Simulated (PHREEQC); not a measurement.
Part of a PHREEQC output (ion-association model, phreeqc.dat) (species under 1e-09 mol/kgw left out):

```
Initial solution 1.

-----------------------------Solution composition------------------------------

	Elements           Molality       Moles

	Br                1.800e-01   1.800e-01
	Cl                1.000e-01   1.000e-01
	Mn(2)             7.600e-04   7.600e-04
	Na                1.000e-01   1.000e-01
	S(6)              7.600e-04   7.600e-04

----------------------------Description of solution----------------------------

                                       pH  =   0.849      Charge balance
                                       pe  =   4.000
    Specific Conductance (µS/cm,   5°C)  = 39961
                        Density (g/cm³)  =   1.01466
                               Volume (L)  =   1.00578
                        Activity of water  =   0.990
                 Ionic strength (mol/kgw)  =   2.817e-01
                       Mass of water (kg)  =   1.000e+00
                 Total alkalinity (eq/kg)  =  -1.800e-01
                       Temperature (°C)  =   4.90
                  Electrical balance (eq)  =  -2.889e-14
 Percent error, 100*(Cat-|An|)/(Cat+|An|)  =  -0.00
                               Iterations  =   8
                                  Total H  = 1.111924e+02
                                  Total O  = 5.550926e+01

----------------------------Distribution of species----------------------------

                                               Log       Log       Log    mole V
   Species          Molality    Activity  Molality  Activity     Gamma  cm³/mol

   H+              1.794e-01   1.416e-01    -0.746    -0.849    -0.103      0.00
   H2O             5.551e+01   9.905e-01     1.744    -0.004     0.000     18.02
Br            1.800e-01
   Br-             1.800e-01   1.209e-01    -0.745    -0.918    -0.173     23.43
Cl            1.000e-01
   Cl-             9.992e-02   6.970e-02    -1.000    -1.157    -0.156     17.37
   MnCl+           8.105e-05   5.862e-05    -4.091    -4.232    -0.141    -10.51
   MnCl2           1.671e-06   1.783e-06    -5.777    -5.749     0.028    120.38
   MnCl3-          4.733e-08   3.423e-08    -7.325    -7.466    -0.141     44.89
Mn(2)         7.600e-04
   Mn+2            6.762e-04   2.065e-04    -3.170    -3.685    -0.515    -18.02
   MnCl+           8.105e-05   5.862e-05    -4.091    -4.232    -0.141    -10.51
   MnCl2           1.671e-06   1.783e-06    -5.777    -5.749     0.028    120.38
   MnSO4           1.040e-06   1.110e-06    -5.983    -5.955     0.028     34.98
   MnCl3-          4.733e-08   3.423e-08    -7.325    -7.466    -0.141     44.89
Na            1.000e-01
   Na+             9.998e-02   7.398e-02    -1.000    -1.131    -0.131     -2.20
   NaSO4-          2.016e-05   1.475e-05    -4.696    -4.831    -0.136     18.16
S(6)          7.600e-04
   HSO4-           5.677e-04   4.213e-04    -3.246    -3.375    -0.130     38.57
   SO4-2           1.711e-04   4.559e-05    -3.767    -4.341    -0.574     11.81
   NaSO4-          2.016e-05   1.475e-05    -4.696    -4.831    -0.136     18.16
   MnSO4           1.040e-06   1.110e-06    -5.983    -5.955     0.028     34.98

------------------------------Saturation indices-------------------------------

  Phase               SI** log IAP   log K(278 K,   1 atm)

  H2(g)            -9.72    -12.75   -3.03  H2
  H2O(g)           -2.06     -0.00    2.06  H2O
  Halite           -3.84     -2.29    1.55  NaCl
  Hausmannite     -62.64      3.72   66.36  Mn3O4
  Manganite       -22.49      2.85   25.34  MnOOH
  O2(g)           -71.12    -73.84   -2.71  O2
  Pyrochroite     -17.20     -2.00   15.20  Mn(OH)2
  Pyrolusite      -37.13      7.70   44.83  MnO2:H2O

**For a gas, SI = log10(fugacity). Fugacity = pressure * phi / 1 atm.
  For ideal gases, phi = 1.
```

Task: What share of the Mn does its main species hold, and what mean charge does dissolved Mn carry?

Result: Mn+2 holds 89 % of the Mn; over all its species the charge per Mn is 1.89.

This is a speciation only: nothing precipitates in the calculation. Constants without temperature data keep their 25 °C values here. Rows of some solids may be left out of the saturation table. The pe isn't typed and stays at its default of 4, so the indices of metals, sulfur and redox gases mean little. Solids whose constants lack an enthalpy keep their 25 °C log K in the table.
